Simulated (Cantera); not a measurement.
# Adiabatic ignition

An adiabatic, constant-volume homogeneous reactor starts with 2.85 % C2H4, 20.4 % O2, 76.8 % N2, at 1625 K and 0.316 atm.

Computed with Cantera and GRI-Mech 3.0 (53 species, 325 reactions). GRI-Mech 3.0 was tuned for natural gas; its chemistry of ethylene as a main component is partial and can be far from experiment.

```tsv
t (s)	T (K)	P (bar)	x C2H4	x O2	x O	x H2O	x NO	x CH3
2.00e-6	1625	0.320	0.0285	0.204	2.60e-9	3.63e-10	<1e-12	1.26e-9
8.05e-6	1625	0.320	0.0285	0.204	2.02e-8	2.07e-8	<1e-12	3.67e-8
3.24e-5	1625	0.320	0.0285	0.204	1.71e-6	4.16e-6	<1e-12	5.58e-6
0.000130	2236	0.457	<1e-12	0.115	0.0238	0.0402	1.88e-5	<1e-12
0.000525	2394	0.485	<1e-12	0.113	0.0195	0.0421	0.000351	<1e-12
0.00211	2570	0.515	<1e-12	0.113	0.0108	0.0466	0.00277	<1e-12
0.00851	2571	0.514	<1e-12	0.110	0.00953	0.0473	0.0106	<1e-12
0.0343	2562	0.512	<1e-12	0.107	0.00896	0.0476	0.0174	<1e-12
0.138	2561	0.512	<1e-12	0.106	0.00893	0.0476	0.0178	<1e-12
0.555	2561	0.512	<1e-12	0.106	0.00893	0.0476	0.0178	<1e-12
2.24	2561	0.512	<1e-12	0.106	0.00893	0.0476	0.0178	<1e-12
9.00	2561	0.512	<1e-12	0.106	0.00893	0.0476	0.0178	<1e-12
```
x: mole fraction; the columns are a selection and need not sum to one.

```yaml
time_of_steepest_temperature_rise: 82.3 µs
temperature at 9.00 s: 2561 K
equilibrium_temperature: 2561 K
x(C2H4) at 9.00 s: <1e-12 (gas-phase equilibrium <1e-12)
x(O2) at 9.00 s: 0.106 (gas-phase equilibrium 0.106)
x(O) at 9.00 s: 0.00893 (gas-phase equilibrium 0.00893)
```
